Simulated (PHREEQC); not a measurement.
Part of a PHREEQC output (ion-association model, phreeqc.dat) (species under 1e-09 mol/kgw left out):

```
Initial solution 1.

-----------------------------Solution composition------------------------------

	Elements           Molality       Moles

	B                 1.400e-03   1.400e-03
	Cl                2.080e-01   2.080e-01
	Cu(2)             1.040e-01   1.040e-01
	F                 5.600e-03   5.600e-03

----------------------------Description of solution----------------------------

                                       pH  =   2.761      Charge balance
                                       pe  =   4.000
    Specific Conductance (µS/cm,  25°C)  = 17545
                        Density (g/cm³)  =   1.00976
                               Volume (L)  =   1.00435
                        Activity of water  =   0.995
                 Ionic strength (mol/kgw)  =   2.840e-01
                       Mass of water (kg)  =   1.000e+00
                 Total alkalinity (eq/kg)  =  -5.600e-03
                       Temperature (°C)  =  25.00
                  Electrical balance (eq)  =   1.163e-13
 Percent error, 100*(Cat-|An|)/(Cat+|An|)  =   0.00
                               Iterations  =  14
                                  Total H  = 1.110192e+02
                                  Total O  = 5.550891e+01

----------------------------Distribution of species----------------------------

                                               Log       Log       Log    mole V
   Species          Molality    Activity  Molality  Activity     Gamma  cm³/mol

   H+              2.210e-03   1.734e-03    -2.656    -2.761    -0.106      0.00
   H2O             5.551e+01   9.948e-01     1.744    -0.002     0.000     18.07
B             1.400e-03
   H3BO3           8.358e-04   8.923e-04    -3.078    -3.050     0.028     39.23
   BF4-            4.314e-04   3.170e-04    -3.365    -3.499    -0.134     (0)
   BF3OH-          7.888e-05   5.795e-05    -4.103    -4.237    -0.134     (0)
   BF2(OH)2-       5.358e-05   3.937e-05    -4.271    -4.405    -0.134     (0)
   BF(OH)3-        3.725e-07   2.737e-07    -6.429    -6.563    -0.134     (0)
Cl            2.080e-01
   Cl-             1.931e-01   1.332e-01    -0.714    -0.876    -0.161     18.54
   CuCl+           1.363e-02   9.434e-03    -1.865    -2.025    -0.160      1.28
   CuCl2           6.320e-04   6.747e-04    -3.199    -3.171     0.028     31.02
   CuCl3-          4.607e-07   3.188e-07    -6.337    -6.496    -0.160     (0)
Cu(2)         1.040e-01
   Cu+2            8.923e-02   2.632e-02    -1.049    -1.580    -0.530    -25.64
   CuCl+           1.363e-02   9.434e-03    -1.865    -2.025    -0.160      1.28
   CuCl2           6.320e-04   6.747e-04    -3.199    -3.171     0.028     31.02
   CuF+            5.022e-04   3.690e-04    -3.299    -3.433    -0.134     (0)
   CuCl3-          4.607e-07   3.188e-07    -6.337    -6.496    -0.160     (0)
   CuOH+           2.182e-07   1.510e-07    -6.661    -6.821    -0.160     (0)
   Cu2(OH)2+2      3.425e-08   9.981e-09    -7.465    -8.001    -0.535     (0)
F             5.600e-03
   HF              1.876e-03   2.003e-03    -2.727    -2.698     0.028     12.50
   F-              1.136e-03   7.704e-04    -2.945    -3.113    -0.169     -0.84
   CuF+            5.022e-04   3.690e-04    -3.299    -3.433    -0.134     (0)
   BF4-            4.314e-04   3.170e-04    -3.365    -3.499    -0.134     (0)
   BF3OH-          7.888e-05   5.795e-05    -4.103    -4.237    -0.134     (0)
   BF2(OH)2-       5.358e-05   3.937e-05    -4.271    -4.405    -0.134     (0)
   HF2-            8.059e-06   5.921e-06    -5.094    -5.228    -0.134     22.53
   BF(OH)3-        3.725e-07   2.737e-07    -6.429    -6.563    -0.134     (0)

------------------------------Saturation indices-------------------------------

  Phase               SI** log IAP   log K(298 K,   1 atm)

  H2(g)           -13.57    -16.67   -3.10  H2
  H2O(g)           -1.51     -0.00    1.50  H2O
  O2(g)           -56.15    -59.04   -2.89  O2

**For a gas, SI = log10(fugacity). Fugacity = pressure * phi / 1 atm.
  For ideal gases, phi = 1.
```

Q: What share of the B does its main species hold, and what mean charge does dissolved B carry?

A: H3BO3 holds 60 % of the B; over all its species the charge per B is -0.40.

Precipitation was switched off in this run. Species that the database lacks are ignored. Real BF4- forms and hydrolyses slowly; the run takes it at equilibrium. Rows of some solids may be left out of the saturation table. The pe isn't typed and stays at its default of 4, so the indices of metals, sulfur and redox gases mean little. The printed conductance leaves out ions that have no diffusion coefficient in the database.
